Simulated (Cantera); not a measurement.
# Gas-phase reforming

A perfectly stirred reactor is fed with 63.7 % CH4, 28.7 % CO2, 7.64 % N2, at 1.01 bar; it is held at 1648 K, and followed from long to short residence time.

Cantera simulation using GRI-Mech 3.0 (53 species, 325 reactions); the numbers are that mechanism's predictions, not measurements. GRI-Mech 3.0 stops at C3 and has no aromatics, soot or wall deposition, so with more carbon than oxygen in the feed, carbon stays in small species such as C2H2 where larger ones or solid carbon would form.

```json
[
 {"τ (s)": "0.66", "x CH4": "0.0735", "x CO2": "0.0263", "x CH2CO": "2.61e-5", "x C2H6": "3.93e-5", "x HCO": "1.05e-8", "x C2H4": "0.00433", "x O": "1.54e-11"},
 {"τ (s)": "0.29", "x CH4": "0.106", "x CO2": "0.0434", "x CH2CO": "3.33e-5", "x C2H6": "7.98e-5", "x HCO": "8.41e-9", "x C2H4": "0.00443", "x O": "1.74e-11"},
 {"τ (s)": "0.12", "x CH4": "0.162", "x CO2": "0.0779", "x CH2CO": "3.34e-5", "x C2H6": "0.000177", "x HCO": "6.63e-9", "x C2H4": "0.00466", "x O": "1.76e-11"},
 {"τ (s)": "0.053", "x CH4": "0.240", "x CO2": "0.130", "x CH2CO": "2.46e-5", "x C2H6": "0.000357", "x HCO": "5.67e-9", "x C2H4": "0.00540", "x O": "1.55e-11"},
 {"τ (s)": "0.023", "x CH4": "0.338", "x CO2": "0.189", "x CH2CO": "1.29e-5", "x C2H6": "0.000677", "x HCO": "5.92e-9", "x C2H4": "0.00703", "x O": "1.18e-11"},
 {"τ (s)": "0.0097", "x CH4": "0.440", "x CO2": "0.236", "x CH2CO": "4.86e-6", "x C2H6": "0.00117", "x HCO": "7.42e-9", "x C2H4": "0.00944", "x O": "7.96e-12"},
 {"τ (s)": "0.0042", "x CH4": "0.521", "x CO2": "0.263", "x CH2CO": "1.38e-6", "x C2H6": "0.00176", "x HCO": "9.13e-9", "x C2H4": "0.0109", "x O": "5.06e-12"},
 {"τ (s)": "0.0018", "x CH4": "0.580", "x CO2": "0.278", "x CH2CO": "2.44e-7", "x C2H6": "0.00216", "x HCO": "9.57e-9", "x C2H4": "0.00915", "x O": "2.77e-12"},
 {"τ (s)": "0.00077", "x CH4": "0.614", "x CO2": "0.284", "x CH2CO": "2.59e-8", "x C2H6": "0.00190", "x HCO": "7.26e-9", "x C2H4": "0.00462", "x O": "1.24e-12"}
]
```
x: mole fraction; the columns are a selection and need not sum to one.
